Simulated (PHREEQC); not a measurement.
BaCl2 is added in steps, without added water, to 1 kg of water holding 53 mmol/kgw HF, 88 mmol/kgw NH4HF2 and 2.9 mmol/kgw HCl, at 20 °C. Oxygen alone is held at its pressure in air (log pO2 = -0.68). CO2 from the air is kept out. Solids allowed: BaF2. Others were left out.

Base run: PHREEQC, ion-association model, wateq4f.dat. Each further column changes one thing. The table gives BaF2 (mol).

```csv
BaCl2 added (mol),base,HCl from 0.0029 to 0.00029 mol/kgw,0.02 mol/kgw PbCl2 added,HF left out
0,0,0,0,0
0.0575,0.0321,0.0331,0.0237,0.0322
0.1437,0.0392,0.0404,0.0295,0.0383
0.2013,0.0411,0.0423,0.0313,0.0398
0.2875,0.0431,0.0443,0.0333,0.0414
0.345,0.0441,0.0453,0.0343,0.0422
0.4025,0.0451,0.0463,(withheld),(withheld)
0.4888,0.0465,0.0476,0.0366,0.0440
0.5463,0.0473,0.0485,0.0374,0.0446
0.6325,0.0485,0.0497,0.0386,0.0455
0.69,0.0493,0.0504,(withheld),(withheld)
```

### Question
Complete the blanks.

### Answer

- 0.4025, 0.02 mol/kgw PbCl2 added: 0.0353
- 0.4025, HF left out: 0.0430
- 0.69, 0.02 mol/kgw PbCl2 added: 0.0394
- 0.69, HF left out: 0.0461

The ionic strength passes 0.7 mol/kgw, the rough limit of the ion-association models, in part of: base; HCl from 0.0029 to 0.00029 mol/kgw; 0.02 mol/kgw PbCl2 added; HF left out. wateq4f.dat counts part of the HF as a dimer, H2F2, which phreeqc.dat doesn't know; its constant is uncertain. Solids allowed in the column '0.02 mol/kgw PbCl2 added': BaF2, PbF2, Matlockite, Litharge, Cotunnite, Laurionite.
